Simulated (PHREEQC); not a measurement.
0.011 mol of Pyrite (FeS2) reacts with 1 kg of water holding 77 mmol/kgw NaHCO3 at 25 °C by the database's rate law, with log area 1.6 (m² per mol), exponents 0.67, 0.5 (O2) and -0.11 (H+). Oxygen is held at 0.21 atm. The system is closed to CO2. Nothing may precipitate in this run.

The numbers come from PHREEQC with the ion-association model, phreeqc.dat.

```csv
time (s),pH,dissolved Fe (mol/kgw),dissolved S (mol/kgw)
12500,8.05,4.31e-6,8.63e-6
37500,8.04,1.29e-5,2.59e-5
62500,8.03,2.15e-5,4.30e-5
87500,8.03,3.01e-5,6.02e-5
112500,8.02,3.87e-5,7.73e-5
125000,8.02,4.29e-5,8.59e-5
150000,8.01,5.15e-5,0.000103
175000,8.00,6.00e-5,0.000120
200000,8.00,6.85e-5,0.000137
```

Along this series the solution becomes supersaturated in solids that the run did not let form, among them Fe(OH)3(a). Complexes and solids missing from the database can't appear.
